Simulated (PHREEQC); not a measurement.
PHREEQC input (ion-association model, wateq4f.dat):

```
SOLUTION 1
  temp 20
  units mol/kgw
  pH 7 charge
  S(-2) 0.15
  Na 0.38
  Cl 0.14
  As(3) 0.08
END
```

Output:

```
Initial solution 1.

-----------------------------Solution composition------------------------------

	Elements           Molality       Moles

	As(3)             8.000e-02   8.000e-02
	Cl                1.400e-01   1.400e-01
	Na                3.800e-01   3.800e-01
	S(-2)             1.500e-01   1.500e-01

----------------------------Description of solution----------------------------

                                       pH  =  12.400      Charge balance
                                       pe  =   4.000
                        Activity of water  =   0.988
                 Ionic strength (mol/kgw)  =   4.169e-01
                       Mass of water (kg)  =   1.000e+00
                 Total alkalinity (eq/kg)  =   2.400e-01
                       Temperature (°C)  =  20.00
                  Electrical balance (eq)  =   2.571e-12
 Percent error, 100*(Cat-|An|)/(Cat+|An|)  =   0.00
                               Iterations  =   8
                                  Total H  = 1.112586e+02
                                  Total O  = 5.571930e+01

----------------------------Distribution of species----------------------------

                                               Log       Log       Log    mole V
   Species          Molality    Activity  Molality  Activity     Gamma  cm³/mol

   OH-             2.592e-02   1.683e-02    -1.586    -1.774    -0.188     (0)
   H+              5.163e-13   3.985e-13   -12.287   -12.400    -0.112      0.00
   H2O             5.551e+01   9.877e-01     1.744    -0.005     0.000     18.05
As(3)         8.000e-02
   H2AsO3-         5.301e-02   3.883e-02    -1.276    -1.411    -0.135     (0)
   AsS(OH)(HS)-    2.642e-02   1.833e-02    -1.578    -1.737    -0.159     (0)
   HAsO3-2         5.423e-04   1.562e-04    -3.266    -3.806    -0.541     (0)
   H3AsO3          2.400e-05   2.642e-05    -4.620    -4.578     0.042     (0)
   AsO3-3          1.082e-06   6.568e-08    -5.966    -7.183    -1.217     (0)
   As3S4(HS)2-     2.319e-12   1.609e-12   -11.635   -11.793    -0.159     (0)
   H4AsO3+         7.121e-18   5.217e-18   -17.147   -17.283    -0.135     (0)
Cl            1.400e-01
   Cl-             1.400e-01   9.221e-02    -0.854    -1.035    -0.181     (0)
H(0)          2.149e-36
   H2              1.074e-36   1.183e-36   -35.969   -35.927     0.042     (0)
Na            3.800e-01
   Na+             3.800e-01   2.718e-01    -0.420    -0.566    -0.146     (0)
O(0)          1.207e-22
   O2              6.035e-23   6.643e-23   -22.219   -22.178     0.042     (0)
S(-2)         1.500e-01
   HS-             6.077e-02   3.945e-02    -1.216    -1.404    -0.188     (0)
   S-2             3.640e-02   8.440e-03    -1.439    -2.074    -0.635     (0)
   AsS(OH)(HS)-    2.642e-02   1.833e-02    -1.578    -1.737    -0.159     (0)
   H2S             1.461e-07   1.609e-07    -6.835    -6.794     0.042     (0)
   As3S4(HS)2-     2.319e-12   1.609e-12   -11.635   -11.793    -0.159     (0)

------------------------------Saturation indices-------------------------------

  Phase               SI** log IAP   log K(293 K,   1 atm)

  Arsenolite       -7.67     -9.14   -1.47  As2O3
  As2S3(am)        -4.90    -50.53  -45.63  As2S3
  As_native       -40.88    -53.76  -12.88  As
  Claudetite       -7.71     -9.14   -1.42  As2O3
  H2(g)           -32.80    -35.93   -3.13  H2
  H2O(g)           -1.65     -0.01    1.64  H2O
  H2S(g)           -5.85     -6.79   -0.94  H2S
  Halite           -3.17     -1.60    1.57  NaCl
  O2(g)           -19.32    -22.18   -2.85  O2
  Orpiment         -3.45    -50.53  -47.09  As2S3
  Realgar         -14.43    -34.77  -20.33  AsS
  Sulfur           21.05      5.93  -15.12  S

**For a gas, SI = log10(fugacity). Fugacity = pressure * phi / 1 atm.
  For ideal gases, phi = 1.
```

Precipitation was switched off in this run. With this much S-2 the pH rests on the database's HS-/S-2 constant; if that pK is higher, the solution is more alkaline. The database's pK near 12.9 for HS-/S-2 is now thought far too low, so its S-2 is overstated. The polysulfide entries of wateq4f.dat were taken out for this run. Rows of some solids may be left out of the saturation table. The pe isn't typed and stays at its default of 4, so the indices of metals, sulfur and redox gases mean little.
